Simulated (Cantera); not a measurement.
A freely propagating, adiabatic, planar premixed flame of 5.28 % C2H6, 25.0 % O2, 69.7 % N2, unburnt at 598 K and 3.85 atm; multicomponent+Soret transport, grid criteria slope 0.08 and curve 0.16, no radiation.

Model: GRI-Mech 3.0 (53 species, 325 reactions), integrated in Cantera. Burning velocities carry a grid error of a few per cent, more on coarse grids.

Q: Predict: laminar burning velocity; thermal thickness; peak x(C2H); peak x(CO); peak x(H2); peak x(C2H4).

A: 
```
Quantity                      Value
------------------------  ---------
laminar burning velocity   118 cm/s
thermal thickness         0.0821 mm
peak x(C2H)                 1.47e-6
peak x(CO)                   0.0531
peak x(H2)                   0.0110
peak x(C2H4)                0.00633
```
